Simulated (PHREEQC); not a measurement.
FeCl3 is added in steps, without added water, to 1 kg of water holding 0.015 mol HNO3 and 0.12 mol ZnSO4, at 25 °C. Oxygen alone is held at its pressure in air (log pO2 = -0.68). CO2 from the air is kept out. The run lets Goethite, Zn(OH)2-e, Zn4(OH)6SO4, Zn5(OH)8Cl2, Goslarite precipitate or redissolve, and no other solid.

Base run: PHREEQC, ion-association model, wateq4f.dat. Each further column changes one thing. The table gives HSO4- (mol/kgw).

```
FeCl3 added (mol)     base  all activity coefficients set to 1  Debye-Hückel limiting law  database phreeqc.dat  Davies equation for every ion
-----------------  -------  ----------------------------------  -------------------------  --------------------  -----------------------------
0                  0.00802                             0.00817                    0.00448                   [?]                            [?]
0.018               0.0319                              0.0296                     0.0161                0.0319                            [?]
0.042               0.0516                              0.0451                     0.0194                0.0512                         0.0506
0.06                0.0591                              0.0506                     0.0163                0.0582                         0.0581
0.078               0.0625                                 [?]                     0.0124                0.0611                         0.0616
0.102               0.0633                              0.0535                    0.00818                0.0613                         0.0626
0.12                0.0625                              0.0528                    0.00594                0.0601                         0.0617
0.138               0.0612                              0.0517                    0.00432                0.0583                         0.0601
0.162               0.0591                              0.0498                    0.00283                0.0558                         0.0575
0.18                0.0576                              0.0485                    0.00204                0.0539                         0.0555
0.198               0.0562                              0.0472                    0.00146                0.0522                         0.0535
0.222               0.0546                              0.0456                    0.00117                0.0501                         0.0510
0.24                0.0535                              0.0446                    0.00103                0.0487                         0.0493
```

Task: Complete the blanks.

Result: 
- 0, database phreeqc.dat: 0.00804
- 0, Davies equation for every ion: 0.00785
- 0.018, Davies equation for every ion: 0.0312
- 0.078, all activity coefficients set to 1: 0.0530

The ionic strength passes 0.7 mol/kgw, the rough limit of the ion-association models, in part of: base; Debye-Hückel limiting law; database phreeqc.dat; Davies equation for every ion.  phreeqc.dat and wateq4f.dat share most of their constants, so their agreement is no independent check. Solids allowed in the column 'database phreeqc.dat': Goethite, Zn(OH)2(e).
